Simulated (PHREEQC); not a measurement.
Nickel, zinc or cadmium bath (model solution)

Dissolve 0.61 mmol/kgw CdSO4, 3.3 mmol/kgw KCl and 11 mmol/kgw MnSO4 at 25 °C. Closed to the air; pH follows from the charge balance.

The numbers come from PHREEQC with the ion-association model, phreeqc.dat.

### Question
Give the saturation index SI = log(IAP/K) of Cd(OH)2 (Cd(OH)2), Pyrochroite (Mn(OH)2), before anything precipitates. Which could form?

### Answer
Cd(OH)2 -4.45; Pyrochroite -4.61. All of them are undersaturated. (pH 6.49.)

A positive SI says that a solid can form, not how fast.
